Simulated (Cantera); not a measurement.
Cantera run:

```python
import numpy as np
import cantera as ct

gas_names = """
    O2 H2O
""".split()
cond_names = """
    Fe(d) FeO(L) Fe2O3(s) Fe3O4(s)
""".split()


def load(file, names, dense=False):
    # The tables refer to 1 bar. Condensed volumes are neglected.
    table = {s.name: s for s in ct.Species.list_from_file(file)}
    out = []
    for n in names:
        d = dict(table[n].input_data)
        d["thermo"] = dict(d["thermo"], **{"reference-pressure": 1e5})
        if dense:
            d["equation-of-state"] = {"model": "constant-volume", "density": "1e6 g/cm^3"}
        out.append(ct.Species.from_dict(d))
    return out


species = {s.name: s for s in load("nasa_gas.yaml", gas_names) + load("nasa_condensed.yaml", cond_names)}
T = 1775
g = {n: (s.thermo.h(T) - T * s.thermo.s(T)) / (ct.gas_constant * T * np.log(10)) for n, s in species.items()}
valid = cond_names  # the entries whose range holds T


def stable(la, lb):
    # potentials (over RT ln 10) of the two non-metals from log10 p(O2) and log10 p(H2O) in bar
    mu = {}
    mu["O"] = (g["O2"] + la) / 2
    mu["H"] = (g["H2O"] + lb - 1 * mu["O"]) / 2
    cost = {}
    for n in valid:
        c = species[n].composition
        cost[n] = (g[n] - sum(c.get(e, 0) * m for e, m in mu.items())) / c["Fe"]
    return min(cost, key=cost.get)


results = []
for lb in [1, 0, -1, -2, -3, -4, -5, -6, -7, -8, -9, -10, -11, -12]:
    row = [stable(la, lb) for la in [-12, -11.3, -10.7, -10, -9.3, -8.7, -8, -7.3, -6.7, -6, -5.3, -4.7, -4, -3.3, -2.7, -2, -1.3, -0.7, 0]]
    results.append(row)
    print(f"{lb:6.1f}  " + " ".join(f"{valid.index(n):x}" for n in row))
print("key: " + ", ".join(f"{i:x} {n}" for i, n in enumerate(valid)))
```

Output:

```
   1.0  0 0 0 0 1 1 1 1 1 1 1 1 3 3 3 3 3 3 3
   0.0  0 0 0 0 1 1 1 1 1 1 1 1 3 3 3 3 3 3 3
  -1.0  0 0 0 0 1 1 1 1 1 1 1 1 3 3 3 3 3 3 3
  -2.0  0 0 0 0 1 1 1 1 1 1 1 1 3 3 3 3 3 3 3
  -3.0  0 0 0 0 1 1 1 1 1 1 1 1 3 3 3 3 3 3 3
  -4.0  0 0 0 0 1 1 1 1 1 1 1 1 3 3 3 3 3 3 3
  -5.0  0 0 0 0 1 1 1 1 1 1 1 1 3 3 3 3 3 3 3
  -6.0  0 0 0 0 1 1 1 1 1 1 1 1 3 3 3 3 3 3 3
  -7.0  0 0 0 0 1 1 1 1 1 1 1 1 3 3 3 3 3 3 3
  -8.0  0 0 0 0 1 1 1 1 1 1 1 1 3 3 3 3 3 3 3
  -9.0  0 0 0 0 1 1 1 1 1 1 1 1 3 3 3 3 3 3 3
 -10.0  0 0 0 0 1 1 1 1 1 1 1 1 3 3 3 3 3 3 3
 -11.0  0 0 0 0 1 1 1 1 1 1 1 1 3 3 3 3 3 3 3
 -12.0  0 0 0 0 1 1 1 1 1 1 1 1 3 3 3 3 3 3 3
key: 0 Fe(d), 1 FeO(L), 2 Fe2O3(s), 3 Fe3O4(s)
```

Standard-state values (1 bar) from the NASA 1993 polynomials, evaluated with Cantera. FeO: taken at fixed stoichiometry. Part of the grid cannot be reached: there another gas would pass 10 bar, or a non-metal would condense.
